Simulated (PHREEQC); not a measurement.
0.027 g of hydrous ferric oxide (600 m²/g; 0.2 weak and 0.005 strong sites per Fe, Dzombak-Morel constants, diffuse double layer) in 1 kg of water with 0.05 mol/kgw of an inert sodium salt and 6.3e-07 mol/kgw NaAsO2, at 25 °C; the pH is set by adding NaOH or the inert anion's acid. The system is closed to oxygen. The system is closed to CO2. No solid was allowed to form.

Model: ion-association model, wateq4f.dat, run in PHREEQC.

```json
[
 {"pH": "4", "As sorbed (%)": "76.1", "surface charge σ (C/m²)": "0.292", "surface potential ψ (mV)": "159"},
 {"pH": "4.38", "As sorbed (%)": "82.9", "surface charge σ (C/m²)": "0.251", "surface potential ψ (mV)": "152"},
 {"pH": "4.75", "As sorbed (%)": "86.8", "surface charge σ (C/m²)": "0.208", "surface potential ψ (mV)": "142"},
 {"pH": "5.12", "As sorbed (%)": "89.0", "surface charge σ (C/m²)": "0.167", "surface potential ψ (mV)": "131"},
 {"pH": "5.88", "As sorbed (%)": "91.2", "surface charge σ (C/m²)": "0.097", "surface potential ψ (mV)": "104"},
 {"pH": "6.25", "As sorbed (%)": "91.7", "surface charge σ (C/m²)": "0.072", "surface potential ψ (mV)": "89"},
 {"pH": "6.62", "As sorbed (%)": "92.0", "surface charge σ (C/m²)": "0.051", "surface potential ψ (mV)": "73"},
 {"pH": "7", "As sorbed (%)": "92.1", "surface charge σ (C/m²)": "0.034", "surface potential ψ (mV)": "55"},
 {"pH": "7.38", "As sorbed (%)": "92.1", "surface charge σ (C/m²)": "0.021", "surface potential ψ (mV)": "37"},
 {"pH": "7.75", "As sorbed (%)": "92.0", "surface charge σ (C/m²)": "0.010", "surface potential ψ (mV)": "18"},
 {"pH": "8.12", "As sorbed (%)": "91.5", "surface charge σ (C/m²)": "0.000", "surface potential ψ (mV)": "-1"},
 {"pH": "8.88", "As sorbed (%)": "87.8", "surface charge σ (C/m²)": "-0.022", "surface potential ψ (mV)": "-39"},
 {"pH": "9.25", "As sorbed (%)": "82.2", "surface charge σ (C/m²)": "-0.035", "surface potential ψ (mV)": "-57"},
 {"pH": "9.62", "As sorbed (%)": "71.3", "surface charge σ (C/m²)": "-0.052", "surface potential ψ (mV)": "-74"},
 {"pH": "10", "As sorbed (%)": "53.3", "surface charge σ (C/m²)": "-0.074", "surface potential ψ (mV)": "-90"}
]
```
